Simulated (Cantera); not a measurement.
Cantera run, input and output.

```python
import numpy as np
import cantera as ct

gas = ct.Solution("gri30.yaml")


def delay(T, t_max=10):
    gas.TPX = T, 41000, {'C2H4': 1, 'O2': 3.23, 'N2': 9.68}
    reactor = ct.IdealGasConstPressureReactor(gas, clone=False)
    net = ct.ReactorNet([reactor])
    net.rtol, net.atol = 1e-8, 1e-16
    while net.time < t_max:
        t_old, T_old = net.time, reactor.T
        net.step()
        if reactor.T > T + 400:  # ignition: a rise of 400 K
            return t_old + (T + 400 - T_old) / (reactor.T - T_old) * (net.time - t_old)
    return np.nan


taus = []
for T in [1175, 1275, 1375, 1475, 1575, 1675, 1775]:
    taus.append(delay(T))
    print(f"T0 = {T:6g} K   tau = {taus[-1]:.4e} s")
```

Output:

```
T0 =   1175 K   tau = 6.4904e-04 s
T0 =   1275 K   tau = 2.2152e-04 s
T0 =   1375 K   tau = 1.1788e-04 s
T0 =   1475 K   tau = 7.3792e-05 s
T0 =   1575 K   tau = 5.0475e-05 s
T0 =   1675 K   tau = 3.6566e-05 s
T0 =   1775 K   tau = 2.7566e-05 s
```

Detailed kinetics in Cantera: GRI-Mech 3.0 (53 species, 325 reactions). GRI-Mech 3.0 was tuned for natural gas; its chemistry of ethylene as a main component is partial and can be far from experiment.
